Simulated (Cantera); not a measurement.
An adiabatic, constant-volume homogeneous reactor starts with C2H4 : O2 : N2 = 1 : 6.67 : 25.1 (molar parts), equivalence ratio 0.45, at 1450 K and 1000000 Pa. Integrator tolerance rtol = 1e-08.

Detailed kinetics in Cantera: GRI-Mech 3.0 (53 species, 325 reactions). GRI-Mech 3.0 was tuned for natural gas; its chemistry of ethylene as a main component is partial and can be far from experiment.

What does this change do: pressure from 1000000 Pa to 520000 Pa?


```
quantity                                                            before                                    after
---------------------------------  ---------------------------------------  ---------------------------------------
time of steepest temperature rise                                  10.8 µs                                  14.5 µs
temperature at 0.300 s                                              2641 K                                   2624 K
equilibrium temperature                                             2641 K                                   2624 K
x(C2H4) at 0.300 s                   <1e-12 (gas-phase equilibrium <1e-12)    <1e-12 (gas-phase equilibrium <1e-12)
x(O2) at 0.300 s                       0.101 (gas-phase equilibrium 0.101)      0.101 (gas-phase equilibrium 0.101)
x(CH2CO) at 0.300 s                  <1e-12 (gas-phase equilibrium <1e-12)    <1e-12 (gas-phase equilibrium <1e-12)
x(CH4) at 0.300 s                    <1e-12 (gas-phase equilibrium <1e-12)    <1e-12 (gas-phase equilibrium <1e-12)
x(NO) at 0.300 s                     0.0197 (gas-phase equilibrium 0.0197)    0.0192 (gas-phase equilibrium 0.0192)
x(NO2) at 0.300 s                  4.51e-5 (gas-phase equilibrium 4.51e-5)  3.22e-5 (gas-phase equilibrium 3.22e-5)
x(N2O) at 0.300 s                  4.59e-6 (gas-phase equilibrium 4.59e-6)  3.22e-6 (gas-phase equilibrium 3.22e-6)
```

What does this change do: 2.4 parts H2 added?


```csv
quantity,before,after
time of steepest temperature rise,10.8 µs,3.52 µs
temperature at 0.300 s,2641 K,2917 K
equilibrium temperature,2641 K,2917 K
x(C2H4) at 0.300 s,<1e-12 (gas-phase equilibrium <1e-12),<1e-12 (gas-phase equilibrium <1e-12)
x(O2) at 0.300 s,0.101 (gas-phase equilibrium 0.101),0.0614 (gas-phase equilibrium 0.0614)
x(CH2CO) at 0.300 s,<1e-12 (gas-phase equilibrium <1e-12),<1e-12 (gas-phase equilibrium <1e-12)
x(CH4) at 0.300 s,<1e-12 (gas-phase equilibrium <1e-12),<1e-12 (gas-phase equilibrium <1e-12)
x(NO) at 0.300 s,0.0197 (gas-phase equilibrium 0.0197),0.0223 (gas-phase equilibrium 0.0223)
x(NO2) at 0.300 s,4.51e-5 (gas-phase equilibrium 4.51e-5),3.28e-5 (gas-phase equilibrium 3.28e-5)
x(N2O) at 0.300 s,4.59e-6 (gas-phase equilibrium 4.59e-6),5.31e-6 (gas-phase equilibrium 5.31e-6)
```
